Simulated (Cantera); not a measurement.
What does this Cantera script print?

```python
import numpy as np
import cantera as ct

gas = ct.Solution("gri30.yaml")
gas.TPX = 600, 100000, {'C2H6': 1, 'O2': 3.18, 'N2': 12}
flame = ct.FreeFlame(gas, width=0.04)
flame.set_refine_criteria(ratio=3, slope=0.08, curve=0.16)
flame.transport_model = "mixture-averaged"
flame.solve(loglevel=0, auto=True)
z, T = flame.grid, flame.T
thick = (T[-1] - T[0]) / np.gradient(T, z).max()
show = ['C2H6', 'O2', 'H2O2', 'H', 'CO2', 'HCO']
print(f"laminar burning velocity  {flame.velocity[0] * 100:.3f} cm/s")
print(f"burnt temperature         {T[-1]:.1f} K")
print(f"thermal thickness         {thick * 1e3:.4f} mm")
print(f"grid points               {len(z)}")
z0 = z[flame.heat_release_rate.argmax()]
print(f"{'z/mm':>9s}{'T/K':>9s}{'u/(m/s)':>9s}" + "".join(f"{s:>11s}" for s in show))
rows = []
for k in (-3, -2, -1.5, -1, -0.5, -0.25, 0, 0.25, 0.5, 1, 2, 4, 8):
    zz = z0 + k * thick
    rows.append([k * thick, np.interp(zz, z, T), np.interp(zz, z, flame.velocity),
                 *(np.interp(zz, z, flame.X[gas.species_index(s)]) for s in show)])
    print(f"{rows[-1][0] * 1e3:9.3f}{rows[-1][1]:9.1f}{rows[-1][2]:9.3f}" + "".join(f"{x:11.3e}" for x in rows[-1][3:]))
```

Output:

```
laminar burning velocity  141.101 cm/s
burnt temperature         2412.3 K
thermal thickness         0.2863 mm
grid points               145
     z/mm      T/K  u/(m/s)       C2H6         O2       H2O2          H        CO2        HCO
   -0.859    600.1    1.413  6.173e-02  1.963e-01  4.344e-08  7.249e-14  1.815e-07  3.174e-18
   -0.573    602.2    1.422  6.155e-02  1.956e-01  7.151e-07  4.415e-11  4.452e-06  3.604e-15
   -0.429    609.1    1.443  6.126e-02  1.944e-01  3.017e-06  2.354e-09  2.406e-05  4.421e-13
   -0.286    657.5    1.570  5.979e-02  1.891e-01  1.748e-05  3.273e-07  2.337e-04  3.464e-10
   -0.143   1019.5    2.503  4.389e-02  1.547e-01  6.188e-05  5.217e-05  3.443e-03  1.070e-06
   -0.072   1437.1    3.620  1.903e-02  1.116e-01  3.108e-05  6.573e-04  9.951e-03  2.992e-05
    0.000   1830.1    4.705  1.341e-03  6.284e-02  2.045e-06  4.162e-03  2.156e-02  1.059e-04
    0.072   2001.1    5.161  6.364e-06  3.351e-02  3.510e-07  8.675e-03  3.529e-02  3.607e-05
    0.143   2046.4    5.262  6.202e-09  2.190e-02  2.156e-07  1.109e-02  4.683e-02  3.165e-06
    0.286   2086.2    5.333  3.691e-14  1.562e-02  1.885e-07  1.204e-02  5.943e-02  1.300e-07
    0.573   2136.0    5.433  4.072e-19  1.297e-02  1.569e-07  1.086e-02  6.626e-02  9.234e-08
    1.145   2199.6    5.571  3.867e-26  1.084e-02  1.252e-07  8.451e-03  6.926e-02  6.577e-08
    2.290   2271.6    5.726 -1.203e-29  8.410e-03  9.732e-08  5.882e-03  7.232e-02  4.172e-08
```

Model: GRI-Mech 3.0 (53 species, 325 reactions), integrated in Cantera. Burning velocities carry a grid error of a few per cent, more on coarse grids.
